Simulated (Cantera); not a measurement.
Feed: 1 mol Ti, 0.11 mol CO, 2.1 mol NH3, held at 1800 K and 1 atm.

These are equilibrium values from Cantera (NASA tables, ideal gas, pure condensed phases), not measurements of a reactor. TiN: taken at fixed stoichiometry. Rates play no part.

| species | before | after |
|---|---|---|
| H2 | 0.826 | 0.825 |
| N2 | 0.144 | 0.145 |
| CO | 0.0287 | 0.0270 |
| CH4 | 2.67e-5 | 0.00196 |
| H | 0.000323 | 9.98e-7 |
| CO2 | 1.24e-6 | 1.05e-5 |
| NH3 | 8.44e-6 | 3.59e-5 |
| H2O | 0.000137 | 0.000568 |
| HCN | 0.000106 | 2.59e-5 |
| TiN(s), mol | 1.00 | 0.997 |
| Ti4O7(s), mol | 0 | 0.000765 |
Gas species are given as mole fractions.

Q: What was changed between the two runs?
(A) temperature from 1800 K to 1948.15 K
(B) NH3 from 2.1 to 0.83 mol
(C) temperature from 1800 K to 1300 K
(D) temperature from 1800 K to 1225 K

A: C, temperature from 1800 K to 1300 K. Mutual solubility and eutectic melting of coexisting phases are not modelled. Condensed phases not in the tables: Magnéli phases beyond Ti4O7
